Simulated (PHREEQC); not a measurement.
Predominance of S at 10 °C: total S 1e-06 mol/kgw, in an inert sodium salt; pH is set by adding NaOH or an inert acid, and the ionic strength runs from 0.010 to 0.13 mol/kgw over the map. No CO2 enters from the air. The second axis is pe, inside the stability field of water, with full redox equilibrium. Only these solids could form: Mirabilite, Sulfur. The polysulfide entries of wateq4f.dat were taken out for this run. Each point names the form that holds most of the S.

Computed with PHREEQC (ion-association model, wateq4f.dat).

Task: At pe = 15.5, how does the predominant form change with pH (grid from 1 to 5, step 1)?

Result: HSO4- at pH 1; SO4-2 at pH 2 to 5.

Phases and species missing from the database can't appear, and slow reactions may keep a real system off this map. Away from 25 °C the constants follow the database's enthalpies or fits; those with neither stay at their 25 °C values.
